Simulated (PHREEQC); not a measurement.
Part of a PHREEQC output (ion-association model, phreeqc.dat) (species under 1e-09 mol/kgw left out):

```
Initial solution 1.

-----------------------------Solution composition------------------------------

	Elements           Molality       Moles

	F                 6.911e-02   6.911e-02
	N(-3)             5.700e-05   5.700e-05

----------------------------Description of solution----------------------------

                                       pH  =   2.153      Charge balance
                                       pe  =   4.000
    Specific Conductance (µS/cm,  25°C)  = 2832
                        Density (g/cm³)  =   0.99765
                               Volume (L)  =   1.00374
                        Activity of water  =   0.999
                 Ionic strength (mol/kgw)  =   7.693e-03
                       Mass of water (kg)  =   1.000e+00
                 Total alkalinity (eq/kg)  =  -6.906e-02
                       Temperature (°C)  =  25.00
                  Electrical balance (eq)  =  -5.698e-12
 Percent error, 100*(Cat-|An|)/(Cat+|An|)  =  -0.00
                               Iterations  =   8
                                  Total H  = 1.110817e+02
                                  Total O  = 5.550622e+01

----------------------------Distribution of species----------------------------

                                               Log       Log       Log    mole V
   Species          Molality    Activity  Molality  Activity     Gamma  cm³/mol

   H+              7.636e-03   7.036e-03    -2.117    -2.153    -0.036      0.00
   H2O             5.551e+01   9.987e-01     1.744    -0.001     0.000     18.07
F             6.911e-02
   HF              5.998e-02   6.009e-02    -1.222    -1.221     0.001     12.50
   F-              6.253e-03   5.695e-03    -2.204    -2.245    -0.041     -1.26
   HF2-            1.439e-03   1.313e-03    -2.842    -2.882    -0.040     22.11
N(-3)         5.700e-05
   NH4+            5.700e-05   5.178e-05    -4.244    -4.286    -0.042     18.01

------------------------------Saturation indices-------------------------------

  Phase               SI** log IAP   log K(298 K,   1 atm)

  H2(g)           -12.35    -15.46   -3.10  H2
  H2O(g)           -1.50     -0.00    1.50  H2O
  NH3(g)          -13.17    -11.38    1.80  NH3
  O2(g)           -58.58    -61.47   -2.89  O2

**For a gas, SI = log10(fugacity). Fugacity = pressure * phi / 1 atm.
  For ideal gases, phi = 1.
```

Task: What share of the F does its main species hold, and what mean charge does dissolved F carry?

Result: HF holds 87 % of the F; over all its species the charge per F is -0.11.

This is a speciation only: nothing precipitates in the calculation. Species that the database lacks are ignored. Rows of some solids may be left out of the saturation table. The pe isn't typed and stays at its default of 4, so the indices of metals, sulfur and redox gases mean little. The printed conductance leaves out ions that have no diffusion coefficient in the database.
